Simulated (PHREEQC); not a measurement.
Part of a PHREEQC output (ion-association model, phreeqc.dat) (species under 1e-09 mol/kgw left out):

```
Initial solution 1.

-----------------------------Solution composition------------------------------

	Elements           Molality       Moles

	Na                1.500e-04   1.500e-04
	P                 3.600e-02   3.600e-02

----------------------------Description of solution----------------------------

                                       pH  =   1.910      Charge balance
                                       pe  =   4.000
    Specific Conductance (µS/cm,  25°C)  = 4805
                        Density (g/cm³)  =   0.99906
                               Volume (L)  =   1.00448
                        Activity of water  =   0.999
                 Ionic strength (mol/kgw)  =   1.378e-02
                       Mass of water (kg)  =   1.000e+00
                 Total alkalinity (eq/kg)  =  -3.585e-02
                       Temperature (°C)  =  25.00
                  Electrical balance (eq)  =  -1.196e-11
 Percent error, 100*(Cat-|An|)/(Cat+|An|)  =  -0.00
                               Iterations  =  10
                                  Total H  = 1.111203e+02
                                  Total O  = 5.565022e+01

----------------------------Distribution of species----------------------------

                                               Log       Log       Log    mole V
   Species          Molality    Activity  Molality  Activity     Gamma  cm³/mol

   H+              1.363e-02   1.231e-02    -1.865    -1.910    -0.044      0.00
   H2O             5.551e+01   9.992e-01     1.744    -0.000     0.000     18.07
Na            1.500e-04
   Na+             1.500e-04   1.335e-04    -3.824    -3.875    -0.051     -1.35
P             3.600e-02
   H3PO4           2.222e-02   2.229e-02    -1.653    -1.652     0.001     47.41
   H2PO4-          1.378e-02   1.230e-02    -1.861    -1.910    -0.050     33.30
   HPO4-2          9.850e-08   6.204e-08    -7.007    -7.207    -0.201      7.03

------------------------------Saturation indices-------------------------------

  Phase               SI** log IAP   log K(298 K,   1 atm)

  H2(g)           -11.87    -14.97   -3.10  H2
  H2O(g)           -1.50     -0.00    1.50  H2O
  O2(g)           -59.55    -62.44   -2.89  O2

**For a gas, SI = log10(fugacity). Fugacity = pressure * phi / 1 atm.
  For ideal gases, phi = 1.
```

### Question
What share of the P does its main species hold, and what mean charge does dissolved P carry?

### Answer
H3PO4 holds 62 % of the P; over all its species the charge per P is -0.38.

Precipitation was switched off in this run. Rows of some solids may be left out of the saturation table. The pe isn't typed and stays at its default of 4, so the indices of metals, sulfur and redox gases mean little.
